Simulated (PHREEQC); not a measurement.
PHREEQC input (ion-association model, wateq4f.dat):

```
SOLUTION 1
  temp 25
  units mol/kgw
  pH 7 charge
  S(6) 0.00011
  Ag 0.00022
  Cl 0.21
  Na 0.21
  N(5) 0.066
  Cu(2) 0.033
END
```

Output (species under 1e-08 mol/kgw left out):

```
Initial solution 1.

-----------------------------Solution composition------------------------------

	Elements           Molality       Moles

	Ag                2.200e-04   2.200e-04
	Cl                2.100e-01   2.100e-01
	Cu(2)             3.300e-02   3.300e-02
	N(5)              6.600e-02   6.600e-02
	Na                2.100e-01   2.100e-01
	S(6)              1.100e-04   1.100e-04

----------------------------Description of solution----------------------------

                                       pH  =   4.579      Charge balance
                                       pe  =   4.000
                        Activity of water  =   0.991
                 Ionic strength (mol/kgw)  =   2.996e-01
                       Mass of water (kg)  =   1.000e+00
                 Total alkalinity (eq/kg)  =   3.139e-17
                       Temperature (°C)  =  25.00
                  Electrical balance (eq)  =  -1.795e-16
 Percent error, 100*(Cat-|An|)/(Cat+|An|)  =  -0.00
                               Iterations  =  13
                                  Total H  = 1.110125e+02
                                  Total O  = 5.570469e+01

----------------------------Distribution of species----------------------------

                                               Log       Log       Log    mole V
   Species          Molality    Activity  Molality  Activity     Gamma  cm³/mol

   H+              3.367e-05   2.634e-05    -4.473    -4.579    -0.107      0.00
   H2O             5.551e+01   9.913e-01     1.744    -0.004     0.000     18.07
Ag            2.200e-04
   AgCl2-          1.208e-04   8.862e-05    -3.918    -4.052    -0.135     (0)
   AgCl4-3         4.858e-05   2.988e-06    -4.314    -5.525    -1.211     (0)
   AgCl3-2         4.464e-05   1.292e-05    -4.350    -4.889    -0.538     (0)
   AgCl            5.938e-06   6.362e-06    -5.226    -5.196     0.030     (0)
   Ag+             3.344e-08   2.453e-08    -7.476    -7.610    -0.135     (0)
Cl            2.100e-01
   Cl-             2.045e-01   1.393e-01    -0.689    -0.856    -0.167     (0)
   CuCl+           4.469e-03   3.075e-03    -2.350    -2.512    -0.162     (0)
   CuCl2           2.147e-04   2.300e-04    -3.668    -3.638     0.030     (0)
   AgCl2-          1.208e-04   8.862e-05    -3.918    -4.052    -0.135     (0)
   AgCl4-3         4.858e-05   2.988e-06    -4.314    -5.525    -1.211     (0)
   AgCl3-2         4.464e-05   1.292e-05    -4.350    -4.889    -0.538     (0)
   AgCl            5.938e-06   6.362e-06    -5.226    -5.196     0.030     (0)
   CuCl3-          1.652e-07   1.137e-07    -6.782    -6.944    -0.162     (0)
Cu(2)         3.300e-02
   Cu+2            2.826e-02   8.203e-03    -1.549    -2.086    -0.537     (0)
   CuCl+           4.469e-03   3.075e-03    -2.350    -2.512    -0.162     (0)
   CuCl2           2.147e-04   2.300e-04    -3.668    -3.638     0.030     (0)
   CuSO4           2.604e-05   2.790e-05    -4.584    -4.554     0.030     (0)
   Cu2(OH)2+2      1.440e-05   4.169e-06    -4.842    -5.380    -0.538     (0)
   CuOH+           4.486e-06   3.087e-06    -5.348    -5.511    -0.162     (0)
   Cu(OH)2         2.265e-07   2.427e-07    -6.645    -6.615     0.030     (0)
   CuCl3-          1.652e-07   1.137e-07    -6.782    -6.944    -0.162     (0)
N(5)          6.600e-02
   NO3-            6.600e-02   4.347e-02    -1.180    -1.362    -0.181     (0)
Na            2.100e-01
   Na+             2.100e-01   1.522e-01    -0.678    -0.818    -0.140     (0)
   NaSO4-          1.760e-05   1.270e-05    -4.755    -4.896    -0.142     (0)
S(6)          1.100e-04
   SO4-2           6.630e-05   1.666e-05    -4.178    -4.778    -0.600     (0)
   CuSO4           2.604e-05   2.790e-05    -4.584    -4.554     0.030     (0)
   NaSO4-          1.760e-05   1.270e-05    -4.755    -4.896    -0.142     (0)
   HSO4-           6.086e-08   4.266e-08    -7.216    -7.370    -0.154     (0)

------------------------------Saturation indices-------------------------------

  Phase               SI** log IAP   log K(298 K,   1 atm)

  Ag2O            -18.65     -6.07   12.58  Ag2O
  AgMetal           1.90    -11.61  -13.51  Ag
  Antlerite        -1.02      7.27    8.29  Cu3(OH)4SO4
  Atacamite         1.36      8.70    7.34  Cu2(OH)3Cl
  Brochantite      -1.01     14.33   15.34  Cu4(OH)6SO4
  Cerargyrite       1.28     -8.47   -9.75  AgCl
  Chalcanthite     -4.24     -6.88   -2.64  CuSO4:5H2O
  Cu(OH)2          -1.58      7.06    8.64  Cu(OH)2
  Cu2(OH)3NO3      -1.05      8.19    9.24  Cu2(OH)3NO3
  CuOCuSO4        -11.33      0.20   11.53  CuO:CuSO4
  CuSO4            -9.87     -6.86    3.01  CuSO4
  H2(g)           -17.16    -20.31   -3.15  H2
  H2O(g)           -1.51     -0.00    1.51  H2O
  Halite           -3.26     -1.67    1.58  NaCl
  Langite          -2.46     14.33   16.79  Cu4(OH)6SO4:H2O
  Melanothallite   -7.53     -3.80    3.73  CuCl2
  Mirabilite       -5.34     -6.45   -1.11  Na2SO4:10H2O
  O2(g)           -48.88    -51.77   -2.89  O2
  Tenorite         -0.55      7.07    7.62  CuO
  Thenardite       -6.23     -6.41   -0.18  Na2SO4

**For a gas, SI = log10(fugacity). Fugacity = pressure * phi / 1 atm.
  For ideal gases, phi = 1.
```

No solid was allowed to form. Examples of supersaturated solids here: Cerargyrite, Atacamite. Others may be too. Complexes and solids missing from the database can't appear. Rows of some solids may be left out of the saturation table. The pe isn't typed and stays at its default of 4, so the indices of metals, sulfur and redox gases mean little.
